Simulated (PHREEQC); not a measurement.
PHREEQC input (ion-association model, wateq4f.dat):

```
SOLUTION 1
  temp 17
  units mol/kgw
  pH 7 charge
  B 0.0176
  F 0.0704
  Cu(2) 0.0088
  S(6) 0.036
  Cl 0.033
  Na 0.033
  C(4) 1 CO2(g) -3.5
END
```

Output (species under 1e-12 mol/kgw left out):

```
Initial solution 1.

-----------------------------Solution composition------------------------------

	Elements           Molality       Moles

	B                 1.760e-02   1.760e-02
	C(4)              1.320e-05   1.320e-05  Equilibrium with CO2(g)
	Cl                3.300e-02   3.300e-02
	Cu(2)             8.800e-03   8.800e-03
	F                 7.040e-02   7.040e-02
	Na                3.300e-02   3.300e-02
	S(6)              3.600e-02   3.600e-02

----------------------------Description of solution----------------------------

                                       pH  =   1.385      Charge balance
                                       pe  =   4.000
                        Activity of water  =   0.997
                 Ionic strength (mol/kgw)  =   1.148e-01
                       Mass of water (kg)  =   1.000e+00
                 Total alkalinity (eq/kg)  =  -1.248e-01
                       Total CO2 (mol/kg)  =   1.320e-05
                       Temperature (°C)  =  17.00
                  Electrical balance (eq)  =   5.916e-13
 Percent error, 100*(Cat-|An|)/(Cat+|An|)  =   0.00
                               Iterations  =  11
                                  Total H  = 1.110969e+02
                                  Total O  = 5.565646e+01

----------------------------Distribution of species----------------------------

                                               Log       Log       Log    mole V
   Species          Molality    Activity  Molality  Activity     Gamma  cm³/mol

   H+              5.010e-02   4.116e-02    -1.300    -1.385    -0.085      0.00
   H2O             5.551e+01   9.969e-01     1.744    -0.001     0.000     18.04
B             1.760e-02
   BF4-            1.509e-02   1.109e-02    -1.821    -1.955    -0.133     (0)
   H3BO3           1.807e-03   1.856e-03    -2.743    -2.731     0.011     (0)
   BF3OH-          6.239e-04   4.588e-04    -3.205    -3.338    -0.133     (0)
   BF2(OH)2-       8.337e-05   6.131e-05    -4.079    -4.212    -0.133     (0)
   BF(OH)3-        1.311e-07   9.639e-08    -6.882    -7.016    -0.133     (0)
   H2BO3-          3.036e-11   2.233e-11   -10.518   -10.651    -0.133     (0)
C(4)          1.320e-05
   CO2             1.320e-05   1.356e-05    -4.879    -4.868     0.011     (0)
   CuHCO3+         2.108e-10   1.636e-10    -9.676    -9.786    -0.110     (0)
   HCO3-           1.659e-10   1.297e-10    -9.780    -9.887    -0.107     (0)
   NaHCO3          1.783e-12   1.831e-12   -11.749   -11.737     0.011     (0)
Cl            3.300e-02
   Cl-             3.285e-02   2.486e-02    -1.483    -1.605    -0.121     (0)
   CuCl+           1.477e-04   1.125e-04    -3.831    -3.949    -0.118     (0)
   CuCl2           1.338e-06   1.374e-06    -5.873    -5.862     0.011     (0)
   CuCl3-          1.375e-10   1.048e-10    -9.862    -9.980    -0.118     (0)
Cu(2)         8.800e-03
   Cu+2            6.460e-03   2.516e-03    -2.190    -2.599    -0.410     (0)
   CuSO4           2.183e-03   2.241e-03    -2.661    -2.649     0.011     (0)
   CuCl+           1.477e-04   1.125e-04    -3.831    -3.949    -0.118     (0)
   CuF+            7.778e-06   6.037e-06    -5.109    -5.219    -0.110     (0)
   CuCl2           1.338e-06   1.374e-06    -5.873    -5.862     0.011     (0)
   CuOH+           7.997e-10   6.092e-10    -9.097    -9.215    -0.118     (0)
   CuHCO3+         2.108e-10   1.636e-10    -9.676    -9.786    -0.110     (0)
   CuCl3-          1.375e-10   1.048e-10    -9.862    -9.980    -0.118     (0)
F             7.040e-02
   BF4-            1.509e-02   1.109e-02    -1.821    -1.955    -0.133     (0)
   HF              7.421e-03   7.620e-03    -2.130    -2.118     0.011     (0)
   BF3OH-          6.239e-04   4.588e-04    -3.205    -3.338    -0.133     (0)
   H2F2            1.956e-04   2.008e-04    -3.709    -3.697     0.011     (0)
   F-              1.887e-04   1.422e-04    -3.724    -3.847    -0.123     (0)
   BF2(OH)2-       8.337e-05   6.131e-05    -4.079    -4.212    -0.133     (0)
   CuF+            7.778e-06   6.037e-06    -5.109    -5.219    -0.110     (0)
   HF2-            5.143e-06   3.876e-06    -5.289    -5.412    -0.123     (0)
   NaF             2.000e-06   2.053e-06    -5.699    -5.688     0.011     (0)
   BF(OH)3-        1.311e-07   9.639e-08    -6.882    -7.016    -0.133     (0)
Na            3.300e-02
   Na+             3.229e-02   2.510e-02    -1.491    -1.600    -0.110     (0)
   NaSO4-          7.049e-04   5.514e-04    -3.152    -3.259    -0.107     (0)
   NaF             2.000e-06   2.053e-06    -5.699    -5.688     0.011     (0)
   NaHCO3          1.783e-12   1.831e-12   -11.749   -11.737     0.011     (0)
S(6)          3.600e-02
   HSO4-           2.029e-02   1.562e-02    -1.693    -1.806    -0.114     (0)
   SO4-2           1.282e-02   4.619e-03    -1.892    -2.335    -0.443     (0)
   CuSO4           2.183e-03   2.241e-03    -2.661    -2.649     0.011     (0)
   NaSO4-          7.049e-04   5.514e-04    -3.152    -3.259    -0.107     (0)

------------------------------Saturation indices-------------------------------

  Phase               SI** log IAP   log K(290 K,   1 atm)

  Antlerite       -12.89     -4.60    8.29  Cu3(OH)4SO4
  Atacamite       -10.37     -2.65    7.72  Cu2(OH)3Cl
  Azurite         -26.41    -22.03    4.37  Cu3(OH)2(CO3)2
  Brochantite     -19.77     -4.43   15.34  Cu4(OH)6SO4
  Chalcanthite     -2.27     -4.94   -2.67  CuSO4:5H2O
  CO2(g)           -3.50     -4.87   -1.37  CO2
  Cu(OH)2          -8.78      0.17    8.95  Cu(OH)2
  CuCO3           -11.88    -21.51   -9.63  CuCO3
  CuF2             -9.94    -10.29   -0.35  CuF2
  CuF2:2H2O        -5.82    -10.30   -4.48  CuF2:2H2O
  CuOCuSO4        -17.01     -4.76   12.25  CuO:CuSO4
  CuSO4            -8.31     -4.93    3.38  CuSO4
  H2(g)           -10.77    -13.89   -3.11  H2
  H2O(g)           -1.72     -0.00    1.72  H2O
  Halite           -4.77     -3.20    1.56  NaCl
  Langite         -22.02     -4.43   17.59  Cu4(OH)6SO4:H2O
  Malachite       -16.48    -10.93    5.55  Cu2(OH)2CO3
  Melanothallite   -9.79     -5.81    3.98  CuCl2
  Mirabilite       -4.05     -5.55   -1.50  Na2SO4:10H2O
  Nahcolite       -10.86    -11.49   -0.62  NaHCO3
  Natron          -20.49    -22.12   -1.63  Na2CO3:10H2O
  O2(g)           -64.44    -67.26   -2.83  O2
  Tenorite         -7.76      0.17    7.93  CuO
  Thenardite       -5.37     -5.54   -0.17  Na2SO4
  Thermonatrite   -22.29    -22.11    0.18  Na2CO3:H2O
  Trona           -33.17    -33.60   -0.43  NaHCO3:Na2CO3:2H2O

**For a gas, SI = log10(fugacity). Fugacity = pressure * phi / 1 atm.
  For ideal gases, phi = 1.
```

This is a speciation only: nothing precipitates in the calculation. Real BF4- forms and hydrolyses slowly; the run takes it at equilibrium. Rows of some solids may be left out of the saturation table. The pe isn't typed and stays at its default of 4, so the indices of metals, sulfur and redox gases mean little. Solids whose constants lack an enthalpy keep their 25 °C log K in the table.
